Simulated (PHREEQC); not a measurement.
Part of a PHREEQC output (ion-association model, phreeqc.dat) (species under 1e-09 mol/kgw left out):

```
Initial solution 1.

-----------------------------Solution composition------------------------------

	Elements           Molality       Moles

	F                 4.262e-01   4.262e-01
	P                 3.500e-05   3.500e-05
	Si                7.000e-02   7.000e-02
	Tma               3.700e-03   3.700e-03

----------------------------Description of solution----------------------------

                                       pH  =   0.967      Charge balance
                                       pe  =   4.000
    Specific Conductance (µS/cm,  20°C)  = 33068
                        Density (g/cm³)  =   1.00551
                               Volume (L)  =   1.00499
                        Activity of water  =   0.996
                 Ionic strength (mol/kgw)  =   2.084e-01
                       Mass of water (kg)  =   1.000e+00
                 Total alkalinity (eq/kg)  =  -4.226e-01
                       Temperature (°C)  =  20.00
                  Electrical balance (eq)  =   3.517e-11
 Percent error, 100*(Cat-|An|)/(Cat+|An|)  =   0.00
                               Iterations  =  13
                                  Total H  = 1.111597e+02
                                  Total O  = 5.550868e+01

----------------------------Distribution of species----------------------------

                                               Log       Log       Log    mole V
   Species          Molality    Activity  Molality  Activity     Gamma  cm³/mol

   H+              1.352e-01   1.078e-01    -0.869    -0.967    -0.098      0.00
   H2O             5.551e+01   9.963e-01     1.744    -0.002     0.000     18.05
F             4.262e-01
   SiF6-2          6.942e-02   2.057e-02    -1.159    -1.687    -0.528     43.76
   HF              9.633e-03   1.011e-02    -2.016    -1.995     0.021     12.26
   F-              9.685e-05   6.832e-05    -4.014    -4.165    -0.152     -1.00
   HF2-            3.403e-06   2.541e-06    -5.468    -5.595    -0.127     22.19
P             3.500e-05
   H3PO4           3.199e-05   3.356e-05    -4.495    -4.474     0.021     47.12
   H2PO4-          3.014e-06   2.246e-06    -5.521    -5.649    -0.128     33.92
Si            7.000e-02
   SiF6-2          6.942e-02   2.057e-02    -1.159    -1.687    -0.528     43.76
   H4SiO4          5.812e-04   6.097e-04    -3.236    -3.215     0.021     52.53
Tma           3.700e-03
   Tma+            3.700e-03   2.653e-03    -2.432    -2.576    -0.144     (0)

------------------------------Saturation indices-------------------------------

  Phase               SI** log IAP   log K(293 K,   1 atm)

  Chalcedony        0.40     -3.21   -3.61  SiO2
  H2(g)            -9.97    -13.06   -3.09  H2
  H2O(g)           -1.64     -0.00    1.63  H2O
  O2(g)           -65.04    -67.90   -2.85  O2
  Quartz            0.84     -3.21   -4.06  SiO2
  SiO2(a)          -0.46     -3.21   -2.75  SiO2

**For a gas, SI = log10(fugacity). Fugacity = pressure * phi / 1 atm.
  For ideal gases, phi = 1.
```

Q: What share of the P does its main species hold, and what mean charge does dissolved P carry?

A: H3PO4 holds 91 % of the P; over all its species the charge per P is -0.09.

Precipitation was switched off in this run. The solution is supersaturated, for example in Quartz (slow to form), Chalcedony (slow to form), so a real one may precipitate; this is no full list. (CH3)4N+ isn't in the database: it is added as a free cation with an ion size of 4 Å. SiF6-2 is the database's only silicon fluoride. Rows of some solids may be left out of the saturation table. The pe isn't typed and stays at its default of 4, so the indices of metals, sulfur and redox gases mean little. The printed conductance leaves out ions that have no diffusion coefficient in the database.
